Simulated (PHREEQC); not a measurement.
3.7 g of hydrous ferric oxide (600 m²/g; 0.2 weak and 0.005 strong sites per Fe, Dzombak-Morel constants, diffuse double layer) in 1 kg of water with 0.05 mol/kgw of an inert sodium salt and 0.00089 mol MgCl2, at 25 °C; the pH is set by adding NaOH or the inert anion's acid. Oxygen alone is held at its pressure in air (log pO2 = -0.68). The system is closed to CO2. No solid was allowed to form.

Base run: PHREEQC, ion-association model, wateq4f.dat. Each further column changes one thing. The table gives surface charge σ (C/m²).

```
pH      base  background salt from 0.05 to 0.005 mol/kgw  oxide from 3.7 to 18 g/kgw  0.016 mol/kgw ZnSO4 added
----  ------  ------------------------------------------  --------------------------  -------------------------
3      0.359                                       0.328                       0.361                      0.051
4.33   0.263                                       0.177                       0.273                      0.050
5      0.185                                       0.109                       0.192                      0.048
6.33   0.069                                       0.033                       0.070                      0.052
7.67   0.015                                       0.006                       0.013                      0.087
9     -0.019                                      -0.008                      -0.025                      0.101
9.67  -0.045                                      -0.019                      -0.054                      0.064
11    -0.136                                      -0.076                      -0.162                     -0.002
```

The oxide is taken as insoluble; below pH 4 it would dissolve. In at least one series the solution becomes supersaturated in solids that the run did not let form, among them Brucite, Zincite(c), Zn4(OH)6SO4, Zn5(OH)8Cl2.
